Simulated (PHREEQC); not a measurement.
Part of a PHREEQC output (ion-association model, phreeqc.dat) (species under 1e-09 mol/kgw left out):

```
Initial solution 1.

-----------------------------Solution composition------------------------------

	Elements           Molality       Moles

	Ca                1.346e-03   1.346e-03
	Cl                3.298e-02   3.298e-02
	K                 1.704e-02   1.704e-02
	Li                2.295e-04   2.295e-04
	Mg                1.327e-03   1.327e-03
	Na                9.427e-02   9.427e-02
	S(6)              4.103e-02   4.103e-02

----------------------------Description of solution----------------------------

                                       pH  =   3.780
                                       pe  =  12.800
    Specific Conductance (µS/cm,  25°C)  = 10461
                        Density (g/cm³)  =   1.00375
                               Volume (L)  =   1.00427
                        Activity of water  =   0.997
                 Ionic strength (mol/kgw)  =   1.424e-01
                       Mass of water (kg)  =   1.000e+00
                 Total alkalinity (eq/kg)  =  -4.396e-04
                       Temperature (°C)  =  25.00
                  Electrical balance (eq)  =   2.285e-03
 Percent error, 100*(Cat-|An|)/(Cat+|An|)  =   1.06
                               Iterations  =   5
                                  Total H  = 1.110129e+02
                                  Total O  = 5.567033e+01

----------------------------Distribution of species----------------------------

                                               Log       Log       Log    mole V
   Species          Molality    Activity  Molality  Activity     Gamma  cm³/mol

   H+              2.046e-04   1.660e-04    -3.689    -3.780    -0.091      0.00
   H2O             5.551e+01   9.969e-01     1.744    -0.001     0.000     18.07
Ca            1.346e-03
   Ca+2            8.040e-04   2.841e-04    -3.095    -3.547    -0.452    -17.33
   CaSO4           5.407e-04   5.587e-04    -3.267    -3.253     0.014      7.50
   CaHSO4+         7.997e-07   6.095e-07    -6.097    -6.215    -0.118     (0)
Cl            3.298e-02
   Cl-             3.298e-02   2.443e-02    -1.482    -1.612    -0.130     18.39
K             1.704e-02
   K+              1.585e-02   1.170e-02    -1.800    -1.932    -0.132      9.29
   KSO4-           1.185e-03   9.089e-04    -2.926    -3.041    -0.115     34.43
Li            2.295e-04
   Li+             2.188e-04   1.697e-04    -3.660    -3.770    -0.110     -1.09
   LiSO4-          1.077e-05   8.191e-06    -4.968    -5.087    -0.119     (0)
Mg            1.327e-03
   Mg+2            6.861e-04   2.553e-04    -3.164    -3.593    -0.429    -21.03
   MgSO4           6.406e-04   6.620e-04    -3.193    -3.179     0.014      5.84
Na            9.427e-02
   Na+             8.933e-02   6.837e-02    -1.049    -1.165    -0.116     -1.02
   NaSO4-          4.942e-03   3.790e-03    -2.306    -2.421    -0.115     16.89
S(6)          4.103e-02
   SO4-2           3.347e-02   1.106e-02    -1.475    -1.956    -0.481     15.82
   NaSO4-          4.942e-03   3.790e-03    -2.306    -2.421    -0.115     16.89
   KSO4-           1.185e-03   9.089e-04    -2.926    -3.041    -0.115     34.43
   MgSO4           6.406e-04   6.620e-04    -3.193    -3.179     0.014      5.84
   CaSO4           5.407e-04   5.587e-04    -3.267    -3.253     0.014      7.50
   HSO4-           2.341e-04   1.784e-04    -3.631    -3.748    -0.118     40.59
   LiSO4-          1.077e-05   8.191e-06    -4.968    -5.087    -0.119     (0)
   CaHSO4+         7.997e-07   6.095e-07    -6.097    -6.215    -0.118     (0)

------------------------------Saturation indices-------------------------------

  Phase               SI** log IAP   log K(298 K,   1 atm)

  Gypsum           -0.92     -5.51   -4.58  CaSO4:2H2O
  H2(g)           -33.21    -36.31   -3.10  H2
  H2O(g)           -1.50     -0.00    1.50  H2O
  Halite           -4.35     -2.78    1.57  NaCl
  O2(g)           -16.87    -19.76   -2.89  O2
  Sylvite          -4.44     -3.54    0.90  KCl

**For a gas, SI = log10(fugacity). Fugacity = pressure * phi / 1 atm.
  For ideal gases, phi = 1.
```

### Question
What share of the Li does its main species hold, and what mean charge does dissolved Li carry?

### Answer
Li+ holds 95 % of the Li; over all its species the charge per Li is 0.91.

Precipitation was switched off in this run. Species that the database lacks are ignored. Rows of some solids may be left out of the saturation table.
